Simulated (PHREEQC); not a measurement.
**Acid rinse or clean (model solution)**

Consider water at 67 °C with 0.0014 mol/kgw H2SO4, 3.8e-05 mol/kgw CaCl2 and 0.00016 mol/kgw MgCl2. Closed to the air; pH follows from the charge balance.

The numbers come from PHREEQC with the ion-association model, wateq4f.dat.

### Question
Give the saturation index SI = log(IAP/K) of Epsomite (MgSO4:7H2O), Gypsum (CaSO4:2H2O), before anything precipitates. Which could form?

### Answer
Epsomite -5.32; Gypsum -3.09. All of them are undersaturated. (pH 2.66.)

Away from 25 °C the constants follow the database's enthalpies or fits; those with neither stay at their 25 °C values.

A positive SI says that a solid can form, not how fast.
